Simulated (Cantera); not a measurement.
Cantera run, input and output.

```python
import numpy as np
import cantera as ct

gas = ct.Solution("gri30.yaml")
gas.TPX = 450, 101325, {'C2H4': 1.4, 'O2': 6.82, 'N2': 25.6}
inlet = ct.Reservoir(gas, clone=True)
gas.equilibrate("HP")  # start burning
reactor = ct.IdealGasConstPressureReactor(gas, energy="on", clone=False)
exhaust = ct.Reservoir(gas, clone=True)
tau = [0.2, 0.083, 0.035, 0.015, 0.0061, 0.0025, 0.0011, 0.00044, 0.00019, 7.8e-05, 3.3e-05, 1.4e-05, 5.7e-06][0]
for a, b in ((inlet, reactor), (reactor, exhaust)):
    ct.MassFlowController(a, b, mdot=lambda t: reactor.mass / tau)
net = ct.ReactorNet([reactor])
show = ['C2H4', 'O2', 'H2O2', 'H', 'H2O', 'CH4']

rows = []
print(f"{'tau/s':>10s}{'T/K':>9s}" + "".join(f"{s:>11s}" for s in show))
for tau in [0.2, 0.083, 0.035, 0.015, 0.0061, 0.0025, 0.0011, 0.00044, 0.00019, 7.8e-05, 3.3e-05, 1.4e-05, 5.7e-06]:
    net.initial_time = 0.0
    net.advance(30 * tau)
    before = gas.X
    net.advance(40 * tau)
    drift = np.max(np.abs(gas.X - before) / (gas.X + 1e-9))
    rows.append([gas.T, *gas[show].X, drift])
    print(f"{tau:10.3e}{gas.T:9.1f}" + "".join(f"{x:11.3e}" for x in gas[show].X))
```

Output:

```
     tau/s      T/K       C2H4         O2       H2O2          H        H2O        CH4
 2.000e-01   1952.2  1.923e-06  7.715e-02  4.640e-08  2.588e-05  8.177e-02  2.975e-08
 8.300e-02   1946.6  3.524e-06  7.721e-02  5.720e-08  4.979e-05  8.148e-02  4.965e-08
 3.500e-02   1937.2  6.028e-06  7.733e-02  7.529e-08  1.045e-04  8.101e-02  7.644e-08
 1.500e-02   1922.1  9.929e-06  7.755e-02  1.024e-07  2.222e-04  8.035e-02  1.146e-07
 6.100e-03   1897.2  1.679e-05  7.801e-02  1.445e-07  4.854e-04  7.934e-02  1.839e-07
 2.500e-03   1860.4  2.887e-05  7.880e-02  2.060e-07  9.976e-04  7.798e-02  3.308e-07
 1.100e-03   1813.7  4.975e-05  8.002e-02  2.904e-07  1.797e-03  7.639e-02  6.732e-07
 4.400e-04   1744.7  1.002e-04  8.239e-02  4.405e-07  3.067e-03  7.431e-02  1.903e-06
 1.900e-04   1662.2  2.234e-04  8.668e-02  6.825e-07  4.211e-03  7.232e-02  6.560e-06
 7.800e-05   1530.2  8.519e-04  9.806e-02  1.338e-06  3.911e-03  6.943e-02  4.788e-05
 3.300e-05    450.0  4.140e-02  2.017e-01 -1.406e-17 -3.660e-27 -2.535e-15 -2.776e-17
 1.400e-05    450.0  4.140e-02  2.017e-01  6.671e-22  1.708e-31  1.203e-19  1.317e-21
 5.700e-06    450.0  4.140e-02  2.017e-01  4.214e-23  1.060e-32  7.597e-21  8.318e-23
```

Cantera simulation using GRI-Mech 3.0 (53 species, 325 reactions); the numbers are that mechanism's predictions, not measurements. GRI-Mech 3.0 was tuned for natural gas; its chemistry of ethylene as a main component is partial and can be far from experiment.
